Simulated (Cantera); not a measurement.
A perfectly stirred reactor is fed with C₂H₆ : O₂ : N₂ = 1 : 3.65 : 13.7 (molar parts), equivalence ratio 0.96, at 15.0 bar; it is adiabatic with a 325 K inlet, and is followed from long to short residence time, starting on the burning branch (τ in s: 0.1, 0.043, 0.018, 0.0076, 0.0032, 0.0013, 0.00056, 0.00023, 9.8e-05, 4.1e-05, 1.7e-05, 7.2e-06, 3e-06).

Model: GRI-Mech 3.0 (53 species, 325 reactions), integrated in Cantera. The pressure lies above the range GRI-Mech 3.0 was tuned for (to about 10 atm).

One state of this run: T (K) = 2290; x C₂H₆ = 4.23e-7; x O₂ = 0.00957; x HCO = 2.23e-8; x CH₂O = 8.59e-7; x N₂O = 7.32e-7; x O = 0.000147; x CH₂ = 1.56e-7. x: mole fraction; the columns are a selection and need not sum to one.

Task: Which value of τ (s) does it belong to?
A) 0.0076
B) 0.00056
C) 0.018
D) 0.10

Result: A, 0.0076
